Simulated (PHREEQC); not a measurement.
Part of a PHREEQC output (ion-association model, phreeqc.dat) (species under 1e-09 mol/kgw left out):

```
Initial solution 1.

-----------------------------Solution composition------------------------------

	Elements           Molality       Moles

	Na                2.498e-02   2.498e-02
	S(6)              2.400e-02   2.400e-02

----------------------------Description of solution----------------------------

                                       pH  =   1.925      Charge balance
                                       pe  =   4.000
    Specific Conductance (µS/cm,  25°C)  = 7402
                        Density (g/cm³)  =   0.99937
                               Volume (L)  =   1.00353
                        Activity of water  =   0.999
                 Ionic strength (mol/kgw)  =   5.227e-02
                       Mass of water (kg)  =   1.000e+00
                 Total alkalinity (eq/kg)  =  -2.302e-02
                       Temperature (°C)  =  25.00
                  Electrical balance (eq)  =   1.900e-12
 Percent error, 100*(Cat-|An|)/(Cat+|An|)  =   0.00
                               Iterations  =   9
                                  Total H  = 1.110355e+02
                                  Total O  = 5.560222e+01

----------------------------Distribution of species----------------------------

                                               Log       Log       Log    mole V
   Species          Molality    Activity  Molality  Activity     Gamma  cm³/mol

   H+              1.393e-02   1.187e-02    -1.856    -1.925    -0.070      0.00
   H2O             5.551e+01   9.989e-01     1.744    -0.000     0.000     18.07
Na            2.498e-02
   Na+             2.420e-02   1.990e-02    -1.616    -1.701    -0.085     -1.20
   NaSO4-          7.780e-04   6.427e-04    -3.109    -3.192    -0.083     15.49
S(6)          2.400e-02
   SO4-2           1.414e-02   6.444e-03    -1.850    -2.191    -0.341     15.26
   HSO4-           9.086e-03   7.438e-03    -2.042    -2.129    -0.087     40.46
   NaSO4-          7.780e-04   6.427e-04    -3.109    -3.192    -0.083     15.49

------------------------------Saturation indices-------------------------------

  Phase               SI** log IAP   log K(298 K,   1 atm)

  H2(g)           -11.90    -15.00   -3.10  H2
  H2O(g)           -1.50     -0.00    1.50  H2O
  O2(g)           -59.49    -62.38   -2.89  O2

**For a gas, SI = log10(fugacity). Fugacity = pressure * phi / 1 atm.
  For ideal gases, phi = 1.
```

**Question.** What share of the Na does its main species hold, and what mean charge does dissolved Na carry?

**Answer.** Na+ holds 97 % of the Na; over all its species the charge per Na is 0.94.

Precipitation was switched off in this run. Rows of some solids may be left out of the saturation table. The pe isn't typed and stays at its default of 4, so the indices of metals, sulfur and redox gases mean little.
